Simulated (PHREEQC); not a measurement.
Predominance of Cd at 25 °C: total Cd 0.0004 mol/kgw, in an inert sodium salt; pH is set by adding NaOH or an inert acid, and the ionic strength runs from 0.0031 to 0.53 mol/kgw over the map. No CO2 enters from the air. The second axis is log10 of total C(4) in mol/kgw; Cd is present as Cd, under 0.21 atm of O2. Only these solids could form: Cd(OH)2, Otavite.  Each point names the form that holds most of the Cd.

Model: ion-association model, wateq4f.dat, run in PHREEQC.

```
log total C(4) | pH from 1 to 13 in steps of 0.75
    -1 | A A A A A A B B B B B B B B B C C
 -1.33 | A A A A A A B B B B B B B B B C C
 -1.67 | A A A A A A B B B B B B B B B C C
    -2 | A A A A A A B B B B B B B B B C C
 -2.33 | A A A A A A B B B B B B B B B C C
 -2.67 | A A A A A A A B B B B B B B C C C
    -3 | A A A A A A A B B B B B B B C C C
 -3.33 | A A A A A A A B B B B B B B C C C
 -3.67 | A A A A A A A A A B B B B C C C C
    -4 | A A A A A A A A A A A C C C C C C
 -4.33 | A A A A A A A A A A A C C C C C C
 -4.67 | A A A A A A A A A A A C C C C C C
    -5 | A A A A A A A A A A A C C C C C C
```

Key: A = Cd+2, B = Otavite (solid), C = Cd(OH)2 (solid).

Phases and species missing from the database can't appear, and slow reactions may keep a real system off this map.
